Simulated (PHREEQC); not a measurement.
PHREEQC input (ion-association model, wateq4f.dat):

```
SOLUTION_MASTER_SPECIES
  Tma  Tma+  0  Tma  74.145  # tetramethylammonium, taken as a free cation
SOLUTION_SPECIES
  Tma+ = Tma+
    -log_k 0
    -gamma 4.0 0
SOLUTION 1
  temp 25
  units mol/kgw
  pH 7 charge
  F 0.18865
  Tma 0.00045
  Si 0.0097
  C(4) 1 CO2(g) -3.4
END
```

Output (species under 1e-12 mol/kgw left out):

```
Initial solution 1.

-----------------------------Solution composition------------------------------

	Elements           Molality       Moles

	C(4)              1.345e-05   1.345e-05  Equilibrium with CO2(g)
	F                 1.887e-01   1.887e-01
	Si                9.700e-03   9.700e-03
	Tma               4.500e-04   4.500e-04

----------------------------Description of solution----------------------------

                                       pH  =   1.690      Charge balance
                                       pe  =   4.000
                        Activity of water  =   0.998
                 Ionic strength (mol/kgw)  =   3.361e-02
                       Mass of water (kg)  =   1.000e+00
                 Total alkalinity (eq/kg)  =  -1.882e-01
                       Total CO2 (mol/kg)  =   1.345e-05
                       Temperature (°C)  =  25.00
                  Electrical balance (eq)  =  -3.735e-17
 Percent error, 100*(Cat-|An|)/(Cat+|An|)  =  -0.00
                               Iterations  =  20
                                  Total H  = 1.111618e+02
                                  Total O  = 5.550624e+01

----------------------------Distribution of species----------------------------

                                               Log       Log       Log    mole V
   Species          Molality    Activity  Molality  Activity     Gamma  cm³/mol

   H+              2.346e-02   2.040e-02    -1.630    -1.690    -0.061      0.00
   H2O             5.551e+01   9.976e-01     1.744    -0.001     0.000     18.07
C(4)          1.345e-05
   CO2             1.345e-05   1.355e-05    -4.871    -4.868     0.003     (0)
   HCO3-           3.468e-10   2.948e-10    -9.460    -9.531    -0.071     (0)
F             1.887e-01
   HF              8.598e-02   8.665e-02    -1.066    -1.062     0.003     (0)
   H2F2            1.942e-02   1.957e-02    -1.712    -1.708     0.003     (0)
   SiF6-2          9.700e-03   5.004e-03    -2.013    -2.301    -0.287     (0)
   F-              3.383e-03   2.832e-03    -2.471    -2.548    -0.077     (0)
   HF2-            1.125e-03   9.416e-04    -2.949    -3.026    -0.077     (0)
Si            9.700e-03
   SiF6-2          9.700e-03   5.004e-03    -2.013    -2.301    -0.287     (0)
   H4SiO4          3.634e-11   3.663e-11   -10.440   -10.436     0.003     (0)
Tma           4.500e-04
   Tma+            4.500e-04   3.783e-04    -3.347    -3.422    -0.075     (0)

------------------------------Saturation indices-------------------------------

  Phase               SI** log IAP   log K(298 K,   1 atm)

  Chalcedony       -6.88    -10.43   -3.55  SiO2
  CO2(g)           -3.40     -4.87   -1.47  CO2
  Cristobalite     -6.85    -10.43   -3.59  SiO2
  H2(g)           -11.38    -14.53   -3.15  H2
  H2O(g)           -1.51     -0.00    1.51  H2O
  O2(g)           -60.43    -63.32   -2.89  O2
  Quartz           -6.45    -10.43   -3.98  SiO2
  Silicagel        -7.42    -10.43   -3.02  SiO2
  SiO2(a)          -7.72    -10.43   -2.71  SiO2

**For a gas, SI = log10(fugacity). Fugacity = pressure * phi / 1 atm.
  For ideal gases, phi = 1.
```

Precipitation was switched off in this run. Complexes and solids missing from the database can't appear. (CH3)4N+ isn't in the database: it is added as a free cation with an ion size of 4 Å. wateq4f.dat counts part of the HF as a dimer, H2F2, which phreeqc.dat doesn't know; its constant is uncertain. SiF6-2 is the database's only silicon fluoride. Rows of some solids may be left out of the saturation table. The pe isn't typed and stays at its default of 4, so the indices of metals, sulfur and redox gases mean little.
